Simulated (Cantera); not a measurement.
A freely propagating, adiabatic, planar premixed flame of C₂H₆ : O₂ : N₂ = 1 : 2.5 : 8.75 (molar parts), equivalence ratio 1.4, unburnt at 625 K and 4.93 atm; mixture-averaged transport, grid criteria slope 0.08 and curve 0.16, no radiation.

Computed with Cantera and GRI-Mech 3.0 (53 species, 325 reactions). Burning velocities carry a grid error of a few per cent, more on coarse grids.

Q: Predict: laminar burning velocity; thermal thickness; peak x(HCO); peak x(H₂); peak x(HCN).

A: 
```json
{
 "laminar_burning_velocity": "84.7 cm/s",
 "thermal_thickness": "0.0857 mm",
 "peak x(HCO)": "4.24e-5",
 "peak x(H₂)": "0.0544",
 "peak x(HCN)": "5.84e-5"
}
```
